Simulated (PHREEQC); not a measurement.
0.69 g of hydrous ferric oxide (600 m²/g; 0.2 weak and 0.005 strong sites per Fe, Dzombak-Morel constants, diffuse double layer) in 1 kg of water with 0.001 mol/kgw of an inert sodium salt and 0.21 mmol/kgw CdCl2, at 25 °C; the pH is set by adding NaOH or the inert anion's acid. Oxygen is held at 0.21 atm. No CO2 enters from the air. Precipitation was switched off in this run.

Base run: PHREEQC, ion-association model, wateq4f.dat. Each further column changes one thing. The table gives surface charge σ (C/m²).

| pH | base | background salt from 0.001 to 0.0001 mol/kgw | oxide from 0.69 to 3.4 g/kgw | 0.0016 mol/kgw H3BO3 added |
|---|---|---|---|---|
| 3 | 0.274 | 0.258 | 0.301 | 0.274 |
| 3.5 | 0.201 | 0.176 | 0.232 | 0.201 |
| 4.5 | 0.095 | 0.074 | 0.109 | 0.095 |
| 5 | 0.062 | 0.046 | 0.069 | 0.062 |
| 5.5 | 0.039 | 0.028 | 0.041 | 0.039 |
| 6.5 | 0.014 | 0.009 | 0.013 | 0.014 |
| 7 | 0.008 | 0.006 | 0.007 | 0.009 |
| 7.5 | 0.005 | 0.003 | 0.004 | 0.005 |
| 8.5 | -0.001 | 0.000 | -0.002 | -0.001 |
| 9 | -0.003 | -0.002 | -0.005 | -0.004 |

The oxide is taken as insoluble; below pH 4 it would dissolve.
